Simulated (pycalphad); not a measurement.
An equivalent pycalphad script:

```python
from pycalphad import Database, equilibrium, calculate, variables as v
import numpy as np
db = Database('COST507.tdb')
comps = ['MG', 'SI', 'CU', 'VA']
phases = ['BCC_A2', 'CU19SI6_ETA', 'CU33SI7_DELTA', 'CU4SI_EPSILON', 'CU56SI11_GAMMA', 'CUMG2', 'CUMGSI_SIGMA', 'CUMGSI_TAU', 'DIAMOND_A4', 'FCC_A1', 'HCP_A3', 'LAVES_C15', 'LIQUID', 'MG2SI']
eq = equilibrium(db, comps, phases, {v.X('SI'): 0.0294, v.X('CU'): 0.0365, v.T: np.arange(1650, 349, -40), v.P: 101325, v.N: 1}, output=['HM', 'SM'])
```

All values are pycalphad results on the COST 507 light-alloy database (1999) (1 atm), not direct measurements. No gas phase is included, though pure Mg would boil below 1650 K. The database dates from 1999; later assessments differ in places, in temperatures and in the compounds included. Phase fractions are per mole of atoms. Diffusion is slow at the low end, where real alloys seldom reach equilibrium.

Results at three of the temperatures:

```
T = 730.00 K, P = 101325 Pa, N = 1 mol of atoms
G = -32073 J/mol, H = 8697 J/mol, S = 55.85 J/(mol K)  (SER reference)
chemical potentials (J/mol): Mg -29688, Si -76780, Cu -57116
phase             fraction      x(Mg)      x(Si)      x(Cu)
HCP_A3              0.8031     0.9996   7.45e-07    0.00035
CUMG2               0.1087     0.6667       none     0.3333
MG2SI               0.0882     0.6667     0.3333       none
```

```
T = 530.00 K, P = 101325 Pa, N = 1 mol of atoms
G = -21768 J/mol, H = 3055 J/mol, S = 46.84 J/(mol K)  (SER reference)
chemical potentials (J/mol): Mg -19197, Si -72101, Cu -47038
phase             fraction      x(Mg)      x(Si)      x(Cu)
HCP_A3              0.8023     1.0000   8.45e-10    1.4e-05
CUMG2               0.1095     0.6667       none     0.3333
MG2SI               0.0882     0.6667     0.3333       none
```

```
T = 490.00 K, P = 101325 Pa, N = 1 mol of atoms
G = -19937 J/mol, H = 1977 J/mol, S = 44.72 J/(mol K)  (SER reference)
chemical potentials (J/mol): Mg -17331, Si -71315, Cu -45242
phase             fraction      x(Mg)      x(Si)      x(Cu)
HCP_A3              0.8023     1.0000   1.13e-10   5.38e-06
CUMG2               0.1095     0.6667       none     0.3333
MG2SI               0.0882     0.6667     0.3333       none
```

Changes of the phase set, refined by bisection:

```json
[
 {"T (K)": "951.4", "phases above": "liquid", "phases below": "liquid + MG2SI"},
 {"T (K)": "882.2", "phases above": "liquid + MG2SI", "phases below": "hcp + liquid + MG2SI"},
 {"T (K)": "751.5", "phases above": "hcp + liquid + MG2SI", "phases below": "CUMG2 + hcp + MG2SI"}
]
```

Database names, with the compositions (at.%) that they take in these runs: MG2SI: Mg 67 Si 33; CUMG2: Mg 67 Cu 33. HCP_A3 is hcp. An entry "none" or "no" means that the model of the phase leaves that element out.
